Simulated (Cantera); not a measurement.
A Cantera script and what it prints.

```python
import numpy as np
import cantera as ct

gas_names = """
    N NF3 Ca
""".split()
cond_names = """
    CaF2(a) CaF2(b) CaF2(L)
""".split()


# ... load() reads the species with a 1 bar reference pressure and builds the phases ...
species = {s.name: s for s in load("nasa_gas.yaml", gas_names) + load("nasa_condensed.yaml", cond_names)}
# Each term lists the table entries of one substance; the one whose range holds T is used.
reactions = {
    '2 N(g) + 3 CaF2 = 2 NF3(g) + 3 Ca(g)':
        [(-2, ['N']), (-3, ['CaF2(a)', 'CaF2(b)', 'CaF2(L)']), (2, ['NF3']), (3, ['Ca'])],
}


def pick(names, T):
    return next(species[n] for n in names if species[n].thermo.min_temp <= T <= species[n].thermo.max_temp)


results = []
for label, terms in reactions.items():
    print(label)
    print("     T/K   dH/kJ  dS/(J/K)   dG/kJ   log10 K")
    for T in [300, 1098, 1148, 1198, 1248, 1298, 1348, 1398]:
        used = [(nu, pick(names, T)) for nu, names in terms]
        dH = sum(nu * s.thermo.h(T) for nu, s in used) / 1e6
        dS = sum(nu * s.thermo.s(T) for nu, s in used) / 1e3
        dG = dH - T * dS / 1e3
        logK = -dG * 1e6 / (ct.gas_constant * T * np.log(10))
        results.append((label, T, dH, dS, dG, logK, [s.name for _, s in used]))
        print(f"{T:8g} {dH:8.1f} {dS:8.1f} {dG:8.1f} {logK:8.2f}")
```

It prints:

```
2 N(g) + 3 CaF2 = 2 NF3(g) + 3 Ca(g)
     T/K   dH/kJ  dS/(J/K)   dG/kJ   log10 K
     300   3002.2    473.5   2860.2  -497.99
    1098   2939.8    373.6   2529.6  -120.34
    1148   2934.9    369.2   2511.0  -114.25
    1198   2929.7    364.8   2492.7  -108.68
    1248   2924.3    360.4   2474.5  -103.57
    1298   2918.7    356.0   2456.6   -98.86
    1348   2912.9    351.6   2438.9   -94.51
    1398   2906.9    347.2   2421.5   -90.47
```

Source: NASA polynomial tables (part measured, part estimated), evaluated in Cantera. Condensed species are held in their standard states even where they would react or evaporate.
